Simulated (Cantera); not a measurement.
An adiabatic, constant-volume homogeneous reactor starts with CH4 : O2 : N2 : H2O = 1 : 1.25 : 7.62 : 0.42 (molar parts), equivalence ratio 1.6, at 1725 K and 540000 Pa.

Model: GRI-Mech 3.0 (53 species, 325 reactions), integrated in Cantera.

**Question.** Predict: time of steepest temperature rise; temperature at 0.500 s; equilibrium temperature; x(O2) at 0.500 s; x(H2O) at 0.500 s; x(NO) at 0.500 s; x(CH2O) at 0.500 s; x(H2O2) at 0.500 s; x(O) at 0.500 s.

**Answer.** 
```
Property                                                               Value
---------------------------------  -----------------------------------------
time of steepest temperature rise                                    74.7 µs
temperature at 0.500 s                                                2831 K
equilibrium temperature                                               2831 K
x(O2) at 0.500 s                   0.000296 (gas-phase equilibrium 0.000296)
x(H2O) at 0.500 s                        0.144 (gas-phase equilibrium 0.144)
x(NO) at 0.500 s                     0.00135 (gas-phase equilibrium 0.00135)
x(CH2O) at 0.500 s                   1.78e-8 (gas-phase equilibrium 1.78e-8)
x(H2O2) at 0.500 s                   1.02e-7 (gas-phase equilibrium 1.02e-7)
x(O) at 0.500 s                    0.000342 (gas-phase equilibrium 0.000342)
```
